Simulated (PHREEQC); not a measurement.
Part of a PHREEQC output (ion-association model, phreeqc.dat) (species under 1e-09 mol/kgw left out):

```
Initial solution 1.

-----------------------------Solution composition------------------------------

	Elements           Molality       Moles

	Cl                1.031e-02   1.031e-02
	Cu(2)             1.100e-01   1.100e-01
	K                 1.000e-02   1.000e-02
	S(6)              1.100e-01   1.100e-01

----------------------------Description of solution----------------------------

                                       pH  =   4.049      Charge balance
                                       pe  =   4.000
    Specific Conductance (µS/cm,  38°C)  = 13260
                        Density (g/cm³)  =   1.01053
                               Volume (L)  =   1.00771
                        Activity of water  =   0.997
                 Ionic strength (mol/kgw)  =   2.322e-01
                       Mass of water (kg)  =   1.000e+00
                 Total alkalinity (eq/kg)  =  -3.100e-04
                       Temperature (°C)  =  38.00
                  Electrical balance (eq)  =  -3.676e-14
 Percent error, 100*(Cat-|An|)/(Cat+|An|)  =  -0.00
                               Iterations  =   9
                                  Total H  = 1.110128e+02
                                  Total O  = 5.594626e+01

----------------------------Distribution of species----------------------------

                                               Log       Log       Log    mole V
   Species          Molality    Activity  Molality  Activity     Gamma  cm³/mol

   H+              1.134e-04   8.934e-05    -3.946    -4.049    -0.103      0.00
   H2O             5.551e+01   9.969e-01     1.744    -0.001     0.000     18.14
Cl            1.031e-02
   Cl-             9.507e-03   6.646e-03    -2.022    -2.177    -0.155     18.74
   CuCl+           7.989e-04   5.608e-04    -3.098    -3.251    -0.154     -1.55
   CuCl2           2.171e-06   2.290e-06    -5.663    -5.640     0.023     43.70
Cu(2)         1.100e-01
   Cu+2            5.570e-02   1.703e-02    -1.254    -1.769    -0.515    -25.80
   CuSO4           5.346e-02   5.639e-02    -1.272    -1.249     0.023     14.45
   CuCl+           7.989e-04   5.608e-04    -3.098    -3.251    -0.154     -1.55
   Cu2(OH)2+2      1.861e-05   5.445e-06    -4.730    -5.264    -0.534     (0)
   CuOH+           2.708e-06   1.901e-06    -5.567    -5.721    -0.154     (0)
   CuCl2           2.171e-06   2.290e-06    -5.663    -5.640     0.023     43.70
   Cu(OH)2         4.200e-08   4.431e-08    -7.377    -7.354     0.023     (0)
K             1.000e-02
   K+              8.903e-03   6.187e-03    -2.050    -2.209    -0.158      9.73
   KSO4-           1.097e-03   8.038e-04    -2.960    -3.095    -0.135     34.79
S(6)          1.100e-01
   SO4-2           5.521e-02   1.488e-02    -1.258    -1.827    -0.569     17.59
   CuSO4           5.346e-02   5.639e-02    -1.272    -1.249     0.023     14.45
   KSO4-           1.097e-03   8.038e-04    -2.960    -3.095    -0.135     34.79
   HSO4-           2.367e-04   1.741e-04    -3.626    -3.759    -0.133     41.39

------------------------------Saturation indices-------------------------------

  Phase               SI** log IAP   log K(311 K,   1 atm)

  H2(g)           -16.18    -19.30   -3.13  H2
  H2O(g)           -1.19     -0.00    1.18  H2O
  O2(g)           -46.79    -49.76   -2.97  O2
  Sylvite          -5.35     -4.39    0.96  KCl

**For a gas, SI = log10(fugacity). Fugacity = pressure * phi / 1 atm.
  For ideal gases, phi = 1.
```

### Question
What share of the Cu does its main species hold, and what mean charge does dissolved Cu carry?

### Answer
Cu+2 holds 51 % of the Cu; over all its species the charge per Cu is 1.02.

Precipitation was switched off in this run. Away from 25 °C the constants follow the database's enthalpies or fits; those with neither stay at their 25 °C values. Rows of some solids may be left out of the saturation table. The pe isn't typed and stays at its default of 4, so the indices of metals, sulfur and redox gases mean little. Solids whose constants lack an enthalpy keep their 25 °C log K in the table.
